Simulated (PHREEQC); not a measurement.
# Buffer: an equilibrium model

A solution holds 0.015 mol KH2PO4, 0.01 mol K2HPO4 and 0.61 mol KCl per kg of water, at 30 °C. It is in equilibrium with CO2 at log p = -1 (atm). Otherwise closed; pH follows from the charge balance.

Equilibrium calculation in PHREEQC: ion-association model, phreeqc.dat.

Precipitation was switched off in this run.

Task: Estimate the pH, specific conductance, activity of water.

Result: pH 6.16; specific conductance 72300 µS/cm; activity of water 0.978.

Task: In which forms is P present?

Result: H2PO4- 72 %, HPO4-2 23 %, KHPO4- 5.2 % of the P.
